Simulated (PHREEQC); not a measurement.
PHREEQC input (ion-association model, phreeqc.dat):

```
SOLUTION 1
  temp 93
  pressure 10
  units mol/kgw
  pH 7 charge
  N(5) 0.14
  Cu(2) 0.07
  S(6) 0.00068
  Na 0.00136
END
```

Output (species under 1e-10 mol/kgw left out):

```
Initial solution 1.

-----------------------------Solution composition------------------------------

	Elements           Molality       Moles

	Cu(2)             7.000e-02   7.000e-02
	N(5)              1.400e-01   1.400e-01
	Na                1.360e-03   1.360e-03
	S(6)              6.800e-04   6.800e-04

----------------------------Description of solution----------------------------

                                       pH  =   3.549      Charge balance
                                       pe  =   4.000
    Specific Conductance (µS/cm,  93°C)  = 35547
                        Density (g/cm³)  =   0.97389
                               Volume (L)  =   1.04040
                        Activity of water  =   0.996
                 Ionic strength (mol/kgw)  =   2.103e-01
                       Mass of water (kg)  =   1.000e+00
                 Total alkalinity (eq/kg)  =   1.186e-15
                       Temperature (°C)  =  93.00
                           Pressure (atm)  = 10.00
                  Electrical balance (eq)  =   1.035e-13
 Percent error, 100*(Cat-|An|)/(Cat+|An|)  =   0.00
                               Iterations  =   7
                                  Total H  = 1.110132e+02
                                  Total O  = 5.592932e+01

----------------------------Distribution of species----------------------------

                                               Log       Log       Log    mole V
   Species          Molality    Activity  Molality  Activity     Gamma  cm³/mol

   H+              3.656e-04   2.823e-04    -3.437    -3.549    -0.112      0.00
   OH-             2.357e-09   1.576e-09    -8.628    -8.802    -0.175     -4.42
   H2O             5.551e+01   9.964e-01     1.744    -0.002     0.000     18.69
Cu(2)         7.000e-02
   Cu+2            6.924e-02   1.917e-02    -1.160    -1.717    -0.558    -27.38
   CuSO4           3.768e-04   3.955e-04    -3.424    -3.403     0.021     17.38
   Cu2(OH)2+2      1.902e-04   4.865e-05    -3.721    -4.313    -0.592     (0)
   CuOH+           9.896e-07   6.749e-07    -6.005    -6.171    -0.166     (0)
   Cu(OH)2         4.768e-09   5.005e-09    -8.322    -8.301     0.021     (0)
N(5)          1.400e-01
   NO3-            1.400e-01   9.166e-02    -0.854    -1.038    -0.184     32.92
Na            1.360e-03
   Na+             1.359e-03   9.673e-04    -2.867    -3.014    -0.148      0.81
   NaSO4-          6.721e-07   4.796e-07    -6.173    -6.319    -0.147     11.91
S(6)          6.800e-04
   CuSO4           3.768e-04   3.955e-04    -3.424    -3.403     0.021     17.38
   SO4-2           2.866e-04   6.952e-05    -3.543    -4.158    -0.615     16.84
   HSO4-           1.593e-05   1.133e-05    -4.798    -4.946    -0.148     41.70
   NaSO4-          6.721e-07   4.796e-07    -6.173    -6.319    -0.147     11.91

------------------------------Saturation indices-------------------------------

  Phase               SI** log IAP   log K(366 K,  10 atm)

  H2(g)           -15.38    -18.49   -3.12  H2
  H2O(g)           -0.11     -0.00    0.11  H2O
  O2(g)           -34.42    -37.54   -3.12  O2

**For a gas, SI = log10(fugacity). Fugacity = pressure * phi / 1 atm.
  For ideal gases, phi = 1.
```

This is a speciation only: nothing precipitates in the calculation. Species that the database lacks are ignored. At this temperature some constants are extrapolated from 25 °C, and those without enthalpy data are left unchanged. Rows of some solids may be left out of the saturation table. The pe isn't typed and stays at its default of 4, so the indices of metals, sulfur and redox gases mean little. Solids whose constants lack an enthalpy keep their 25 °C log K in the table.
